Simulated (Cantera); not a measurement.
Cantera with NASA thermochemical tables; ideal gases at 1 bar, condensed phases pure. Values are per mole of reaction as written; species without (g) are pure solids or liquids, kept so even where they would boil at 1 bar.

BaO + N₂(g) = Ba + N₂O(g), with ΔH° = 629.7 kJ and ΔS° = 18.6 J/K at 300 K.

Task: How far is the shortcut ΔG° ≈ ΔH°(300 K) − T·ΔS°(300 K) from the full temperature-dependent value at 875, 925, 975, 1025, 1075, 1125, 1175, 1225, 1275 K?

Result: 
| T (K) | shortcut (kJ) | full (kJ) | difference (kJ) | difference in log10 K | condensed phases |
|---|---|---|---|---|---|
| 875 | 613.4 | 615.3 | -1.9 | 0.11 | BaO(s), Ba(s) |
| 925 | 612.5 | 614.6 | -2.1 | 0.12 | BaO(s), Ba(s) |
| 975 | 611.5 | 613.8 | -2.3 | 0.12 | BaO(s), Ba(s) |
| 1025 | 610.6 | 612.8 | -2.2 | 0.11 | BaO(s), Ba(l) |
| 1075 | 609.7 | 611.7 | -2.0 | 0.10 | BaO(s), Ba(l) |
| 1125 | 608.8 | 610.5 | -1.7 | 0.08 | BaO(s), Ba(l) |
| 1175 | 607.8 | 609.3 | -1.4 | 0.06 | BaO(s), Ba(l) |
| 1225 | 606.9 | 608.1 | -1.2 | 0.05 | BaO(s), Ba(l) |
| 1275 | 606.0 | 606.8 | -0.9 | 0.04 | BaO(s), Ba(l) |
The shortcut ignores heat capacities and the phase changes listed.
